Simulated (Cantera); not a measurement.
## Stirred combustor or abatement burner

A perfectly stirred reactor is fed with 2.92 % C₂H₆, 20.4 % O₂, 76.7 % N₂, at 6.20 bar; it is adiabatic with a 325 K inlet, and is followed from long to short residence time, starting on the burning branch (τ in s: 0.17, 0.065, 0.025, 0.0097, 0.0038, 0.0015, 0.00056, 0.00022, 8.5e-05, 3.3e-05, 1.3e-05).

Computed with Cantera and GRI-Mech 3.0 (53 species, 325 reactions).

| τ (s) | T (K) | x C₂H₆ | x O₂ | x CO | x C₂H | x CH₄ |
|---|---|---|---|---|---|---|
| 0.17 | 1525 | 1.67e-6 | 0.101 | 0.000146 | 8.99e-11 | 1.18e-7 |
| 0.065 | 1524 | 3.36e-6 | 0.101 | 0.000295 | 1.75e-10 | 2.15e-7 |
| 0.025 | 1520 | 6.77e-6 | 0.101 | 0.000598 | 3.17e-10 | 4.20e-7 |
| 0.0097 | 1514 | 1.39e-5 | 0.101 | 0.00124 | 5.19e-10 | 9.16e-7 |
| 0.0038 | 1498 | 3.12e-5 | 0.102 | 0.00275 | 7.22e-10 | 2.50e-6 |
| 0.0015 | 325 | 0.0292 | 0.204 | <1e-12 | <1e-12 | <1e-12 |
| 0.00056 | 325 | 0.0292 | 0.204 | <1e-12 | <1e-12 | <1e-12 |
| 0.00022 | 325 | 0.0292 | 0.204 | <1e-12 | <1e-12 | <1e-12 |
| 8.5e-5 | 325 | 0.0292 | 0.204 | <1e-12 | <1e-12 | <1e-12 |
| 3.3e-5 | 325 | 0.0292 | 0.204 | <1e-12 | <1e-12 | <1e-12 |
| 1.3e-5 | 325 | 0.0292 | 0.204 | <1e-12 | <1e-12 | <1e-12 |
x: mole fraction; the columns are a selection and need not sum to one.
